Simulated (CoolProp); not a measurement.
The fluid at 320.75 K and 4.37 MPa (liquid) is heated at constant pressure to 351.3 K. The same conditions are run with several fluids, on thermodynamics alone (safety and materials aside).

The numbers come from the reference Helmholtz-energy equation of state of each fluid (carbonyl sulfide: Lemmon 2006; R1234ze(E): Thol 2016; propylene glycol: Eisenbach 2021; n-octane: Beckmüller 2019; R236EA: Rui 2013) in CoolProp.

**Question.** Rank carbonyl sulfide, R1234ze(E), propylene glycol, n-octane, R236EA by heat (kJ/kg), highest first.

**Answer.** propylene glycol (82.6), n-octane (72.2), carbonyl sulfide (49.8), R1234ze(E) (45.7), R236EA (40.1)

```json
[
 {"fluid": "carbonyl sulfide", "final density (kg/m³)": "799"},
 {"fluid": "R1234ze(E)", "final density (kg/m³)": "985"},
 {"fluid": "propylene glycol", "final density (kg/m³)": "994"},
 {"fluid": "n-octane", "final density (kg/m³)": "660"},
 {"fluid": "R236EA", "final density (kg/m³)": "1260"}
]
```
